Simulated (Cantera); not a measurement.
An adiabatic, constant-volume homogeneous reactor starts with C2H4 : O2 : N2 = 1 : 2.73 : 10.3 (molar parts), equivalence ratio 1.1, at 1075 K and 1.01 bar. Integrator tolerance rtol = 1e-08.

Detailed kinetics in Cantera: GRI-Mech 3.0 (53 species, 325 reactions). GRI-Mech 3.0 was tuned for natural gas; its chemistry of ethylene as a main component is partial and can be far from experiment.

**Question.** What does this change do: initial temperature 1075 to 1573 K?

**Answer.** 
```json
[
 {"quantity": "time of steepest temperature rise", "before": "17.3 ms", "after": "23.5 µs"},
 {"quantity": "temperature at 0.400 s", "before": "2923 K", "after": "3036 K"},
 {"quantity": "equilibrium temperature", "before": "2923 K", "after": "3036 K"},
 {"quantity": "x(C2H4) at 0.400 s", "before": "<1e-12 (gas-phase equilibrium <1e-12)", "after": "<1e-12 (gas-phase equilibrium <1e-12)"},
 {"quantity": "x(O2) at 0.400 s", "before": "0.0156 (gas-phase equilibrium 0.0156)", "after": "0.0203 (gas-phase equilibrium 0.0203)"},
 {"quantity": "x(C2H) at 0.400 s", "before": "<1e-12 (gas-phase equilibrium <1e-12)", "after": "<1e-12 (gas-phase equilibrium <1e-12)"},
 {"quantity": "x(OH) at 0.400 s", "before": "0.0182 (gas-phase equilibrium 0.0182)", "after": "0.0249 (gas-phase equilibrium 0.0249)"},
 {"quantity": "x(HCN) at 0.400 s", "before": "7.58e-9 (gas-phase equilibrium 7.58e-9)", "after": "1.09e-8 (gas-phase equilibrium 1.09e-8)"},
 {"quantity": "x(CH2) at 0.400 s", "before": "<1e-12 (gas-phase equilibrium <1e-12)", "after": "<1e-12 (gas-phase equilibrium <1e-12)"}
]
```
Above 3000 K some thermodynamic fits are extrapolated.

**Question.** What does this change do: C2H4 1 to 2 parts?

**Answer.** 
```tsv
quantity	before	after
time of steepest temperature rise	17.3 ms	27.1 ms
temperature at 0.400 s	2923 K	2732 K
equilibrium temperature	2923 K	2732 K
x(C2H4) at 0.400 s	<1e-12 (gas-phase equilibrium <1e-12)	<1e-12 (gas-phase equilibrium <1e-12)
x(O2) at 0.400 s	0.0156 (gas-phase equilibrium 0.0156)	1.72e-5 (gas-phase equilibrium 1.72e-5)
x(C2H) at 0.400 s	<1e-12 (gas-phase equilibrium <1e-12)	<1e-12 (gas-phase equilibrium <1e-12)
x(OH) at 0.400 s	0.0182 (gas-phase equilibrium 0.0182)	0.00160 (gas-phase equilibrium 0.00160)
x(HCN) at 0.400 s	7.58e-9 (gas-phase equilibrium 7.58e-9)	8.60e-7 (gas-phase equilibrium 8.60e-7)
x(CH2) at 0.400 s	<1e-12 (gas-phase equilibrium <1e-12)	3.63e-11 (gas-phase equilibrium 3.91e-11)
```
